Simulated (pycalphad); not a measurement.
Computed with pycalphad from the COST 507 light-alloy database (1999), at 1 atm. No gas phase is included, though pure Mg would boil below 1377 °C. The database dates from 1999; later assessments differ in places, in temperatures and in the compounds included. The system is extrapolated from its subsystems; higher-order compounds may be missing. Diffusion is slow at the low end, where real alloys seldom reach equilibrium.

Molar enthalpy of Mg-2.653Cu-1.375Al-4.994Si (wt.%) in equilibrium (SER reference):

```
T (°C)  H (kJ/mol)                   phases
------  ----------  -----------------------
1377         49.65                   liquid
1302         47.10                   liquid
1227         44.56                   liquid
1152         42.01                   liquid
1077         39.46                   liquid
1002         36.92                   liquid
927          34.38                   liquid
852          31.83                   liquid
802          30.14                   liquid
777          29.29                   liquid
702          25.39           liquid + MG2SI
627          21.73           liquid + MG2SI
552          12.38     hcp + MG2SI + liquid
502           9.66  hcp + MG2SI + LAVES_C15
477           8.91  hcp + MG2SI + LAVES_C15
402           6.73  hcp + MG2SI + LAVES_C15
327           4.51  hcp + MG2SI + LAVES_C36
252           2.44  hcp + MG2SI + LAVES_C36
177           0.42  hcp + MG2SI + LAVES_C36
102          -1.54  hcp + MG2SI + LAVES_C36
```

Cooling from 777 °C to 502 °C, across the freezing range, releases 19.6 kJ/mol, or 788 J/g. The slope is 34 J/(mol K) in the liquid and 30 J/(mol K) just below the solidus, where it includes any heat of precipitation. Liquidus 755 °C, solidus 519 °C. Changes were sought between steps of 25 K, so a narrower field can be missed.

Database names, with the compositions (at.%) that they take in these runs: MG2SI: Mg 67 Si 33; LAVES_C15: Cu 39-41 Mg 33 Al 26-28; LAVES_C36: Al 32-36 Cu 31-35 Mg 33.
